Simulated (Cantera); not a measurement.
An isothermal, constant-pressure homogeneous reactor starts with 43.0 % CH4, 14.2 % CO2, 42.6 % H2, 0.151 % N2, at 1500 K and 0.132 atm.

Cantera simulation using GRI-Mech 3.0 (53 species, 325 reactions); the numbers are that mechanism's predictions, not measurements. GRI-Mech 3.0 stops at C3 and has no aromatics, soot or wall deposition, so with more carbon than oxygen in the feed, carbon stays in small species such as C2H2 where larger ones or solid carbon would form.

Predict: x(CH4) at 50.0 s; x(CO2) at 50.0 s; x(H2) at 50.0 s; x(CO) at 50.0 s; x(HCO) at 50.0 s; x(H2O) at 50.0 s; x(CH2) at 50.0 s.


```json
{
  "x(CH4) at 50.0 s": "0.0267 (gas-phase equilibrium 0.0193)",
  "x(CO2) at 50.0 s": "0.00340 (gas-phase equilibrium 2.65e-8)",
  "x(H2) at 50.0 s": "0.675 (gas-phase equilibrium 0.711)",
  "x(CO) at 50.0 s": "0.147 (gas-phase equilibrium 0.185)",
  "x(HCO) at 50.0 s": "1.25e-9 (gas-phase equilibrium 1.62e-9)",
  "x(H2O) at 50.0 s": "0.0402 (gas-phase equilibrium 2.64e-7)",
  "x(CH2) at 50.0 s": "2.33e-9 (gas-phase equilibrium 1.07e-9)"
}
```
